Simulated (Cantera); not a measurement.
A perfectly stirred reactor is fed with C2H4 : O2 : N2 = 1 : 2.14 : 8.06 (molar parts), at 55000 Pa; it is adiabatic with a 700 K inlet, and is followed from long to short residence time, starting on the burning branch (τ in s: 0.11, 0.045, 0.018, 0.007, 0.0028, 0.0011, 0.00044, 0.00017, 6.9e-05, 2.8e-05).

Detailed kinetics in Cantera: GRI-Mech 3.0 (53 species, 325 reactions). GRI-Mech 3.0 was tuned for natural gas; its chemistry of ethylene as a main component is partial and can be far from experiment.

**Question.** Predict: blow-out, bracketed by the residence times tried; x(C2H4) at τ = 0.110 s; x(O2) at τ = 0.110 s; x(N2O) at τ = 0.110 s; x(NO) at τ = 0.110 s; x(CH2) at τ = 0.110 s; x(C2H4) at τ = 1.10 ms; x(O2) at τ = 1.10 ms; x(N2O) at τ = 1.10 ms; x(NO) at τ = 1.10 ms; x(CH2) at τ = 1.10 ms.

**Answer.** 
```json
{
  "blow_out_bracketed_by_the_residence_times_tried": "burning at 69.0 µs, out at 28.0 µs",
  "x(C2H4) at τ = 0.110 s": "7.61e-7",
  "x(O2) at τ = 0.110 s": "0.000766",
  "x(N2O) at τ = 0.110 s": "4.32e-8",
  "x(NO) at τ = 0.110 s": "0.00107",
  "x(CH2) at τ = 0.110 s": "2.30e-7",
  "x(C2H4) at τ = 1.10 ms": "4.23e-5",
  "x(O2) at τ = 1.10 ms": "0.00372",
  "x(N2O) at τ = 1.10 ms": "4.75e-8",
  "x(NO) at τ = 1.10 ms": "0.000593",
  "x(CH2) at τ = 1.10 ms": "7.86e-6"
}
```
